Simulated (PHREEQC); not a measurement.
3.4 g of hydrous ferric oxide (600 m²/g; 0.2 weak and 0.005 strong sites per Fe, Dzombak-Morel constants, diffuse double layer) in 1 kg of water with 0.1 mol/kgw of an inert sodium salt and 0.008 mol CuCl2, at 25 °C; the pH is set by adding NaOH or the inert anion's acid. Oxygen alone is held at its pressure in air (log pO2 = -0.68). The system is closed to CO2. Precipitation was switched off in this run.

Base run: PHREEQC, ion-association model, wateq4f.dat. Each further column changes one thing. The table gives Cu sorbed (%).

| pH | base | background salt from 0.1 to 0.01 mol/kgw | oxide from 3.4 to 17 g/kgw |
|---|---|---|---|
| 4 | 6.7 | 7.4 | [?] |
| 5 | 56.2 | [?] | 94.1 |
| 5.5 | 74.8 | [?] | 99.1 |
| 6 | 83.5 | 74.7 | 99.9 |
| 7 | 85.9 | 74.2 | 100.0 |
| 8 | 73.7 | 63.1 | 100.0 |
| 8.5 | 65.6 | 57.6 | 100.0 |
| 9 | 59.0 | [?] | 100.0 |
| 10 | 50.7 | 49.4 | 100.0 |

What belongs in the gaps?


- 4, oxide from 3.4 to 17 g/kgw: 28.0
- 5, background salt from 0.1 to 0.01 mol/kgw: 51.4
- 5.5, background salt from 0.1 to 0.01 mol/kgw: 66.9
- 9, background salt from 0.1 to 0.01 mol/kgw: 53.7

In at least one series the solution becomes supersaturated in solids that the run did not let form, among them Tenorite, Atacamite. The database's constant for dissolved Cu(OH)2 is higher than later reviews accept.
